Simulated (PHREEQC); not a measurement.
Na2CO3 is added in steps, without added water, to 1 kg of water holding 0.0039 mol HF, 0.00018 mol NH4F and 0.0031 mol H2SiF6, at 25 °C. Oxygen alone is held at its pressure in air (log pO2 = -0.68). CO2 from the air is kept out. The run lets Chalcedony, Nahcolite, Natron precipitate or redissolve, and no other solid.

Base run: PHREEQC, ion-association model, wateq4f.dat. Each further column changes one thing. The table gives pH.

| Na2CO3 added (mol) | base | temperature from 25 to 10 °C | H2SiF6 from 0.0031 to 0.00155 mol/kgw | NH4F left out | no solid may form |
|---|---|---|---|---|---|
| 0 | 2.24 | 2.22 | 2.47 | 2.23 | 2.24 |
| 0.0039 | 3.24 | 3.20 | 4.01 | 3.22 | 3.24 |
| 0.00715 | 4.34 | 4.44 | 5.58 | 4.33 | 4.48 |
| 0.01105 | 5.04 | 5.14 | 6.90 | 5.04 | 5.23 |
| 0.01495 | 6.27 | 6.38 | 9.11 | 6.27 | 6.27 |
| 0.01885 | 6.89 | 7.00 | 9.58 | 6.89 | 6.89 |
| 0.0221 | 7.84 | 7.98 | 9.75 | 7.84 | 7.82 |
| 0.026 | 9.11 | 9.35 | 9.88 | 9.12 | 9.04 |

SiF6-2 is the database's only silicon fluoride. Constants without temperature data keep their 25 °C values here. In at least one series the solution becomes supersaturated in solids that the run did not let form, among them Chalcedony.
